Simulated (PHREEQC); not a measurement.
0.2 mol of Malachite (Cu2(OH)2CO3) is brought to equilibrium with 1 kg of water holding 52 mmol/kgw KCl, with rising amounts of NaH2PO4, at 20 °C. Oxygen alone is held at its pressure in air (log pO2 = -0.68). CO2 from the air is kept out. Only these solids could form: Malachite, Cu(OH)2, Atacamite, Cu3(PO4)2:3H2O, Halite, Nahcolite, Natron.

Equilibrium calculation in PHREEQC: ion-association model, wateq4f.dat.

| NaH2PO4 added (mol) | pH | dissolved Cu (mol/kgw) | dissolved C (mol/kgw) | Cu3(PO4)2:3H2O (mol) | Atacamite (mol) | Cu+2 (mol/kgw) |
|---|---|---|---|---|---|---|
| 0 | 8.02 | 6.57e-6 | 0.000346 | 0 | 0.000343 | 5.89e-8 |
| 0.00208 | 6.49 | 1.57e-5 | 0.000557 | 0.000298 | 0.000103 | 1.17e-5 |
| 0.00417 | 6.54 | 1.09e-5 | 0.00110 | 0.000727 | 0 | 6.99e-6 |
| 0.00625 | 6.56 | 9.37e-6 | 0.00171 | 0.00114 | 0 | 5.21e-6 |
| 0.00833 | 6.57 | 8.68e-6 | 0.00235 | 0.00156 | 0 | 4.24e-6 |
| 0.0104 | 6.58 | 8.36e-6 | 0.00300 | 0.00200 | 0 | 3.64e-6 |
| 0.0125 | 6.59 | 8.21e-6 | 0.00367 | 0.00244 | 0 | 3.21e-6 |
| 0.0146 | 6.60 | 8.17e-6 | 0.00435 | 0.00290 | 0 | 2.90e-6 |
| 0.0167 | 6.61 | 8.18e-6 | 0.00504 | 0.00336 | 0 | 2.66e-6 |
| 0.0187 | 6.61 | 8.24e-6 | 0.00571 | 0.00380 | 0 | 2.48e-6 |
| 0.0208 | 6.62 | 8.32e-6 | 0.00641 | 0.00427 | 0 | 2.33e-6 |
| 0.0229 | 6.62 | 8.42e-6 | 0.00712 | 0.00475 | 0 | 2.20e-6 |
| 0.025 | 6.62 | 8.54e-6 | 0.00784 | 0.00522 | 0 | 2.09e-6 |

Atacamite from the start (pH 8.02), last present at NaH2PO4 added = 0.00208 mol; Cu3(PO4)2:3H2O from NaH2PO4 added = 0.00208 mol (pH 6.49).

H3PO4, which wateq4f.dat lacks, is added to it with the constant of phreeqc.dat. The database has no phosphate complexes of Cu. The database's constant for dissolved Cu(OH)2 is higher than later reviews accept.
